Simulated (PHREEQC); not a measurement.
## Acid mine or pickling water: speciation

Model water analysis in mg/kgw, 25 °C, pH 3.4, pe 11.2:

```json
[
 {"constituent": "Na", "mg/kgw": "28.4"},
 {"constituent": "K", "mg/kgw": "178"},
 {"constituent": "Ca", "mg/kgw": "32.3"},
 {"constituent": "Mg", "mg/kgw": "28.5"},
 {"constituent": "Cl", "mg/kgw": "105"},
 {"constituent": "S(6) as SO4", "mg/kgw": "353"},
 {"constituent": "Si as SiO2", "mg/kgw": "1.38"},
 {"constituent": "Cd", "mg/kgw": "9.25"},
 {"constituent": "Mn(2)", "mg/kgw": "0.0735"},
 {"constituent": "Sr", "mg/kgw": "1.07"}
]
```

Valence states are taken as typed.

All values are PHREEQC results (ion-association model, phreeqc.dat), not measurements.

Give the saturation index SI = log(IAP/K) of Gypsum (CaSO4:2H2O), Chalcedony (SiO2), Celestite (SrSO4), Quartz (SiO2), before anything precipitates. Which could form?

Gypsum -1.51; Chalcedony -1.09; Celestite -1.26; Quartz -0.66. All of them are undersaturated. (pH 3.40.)
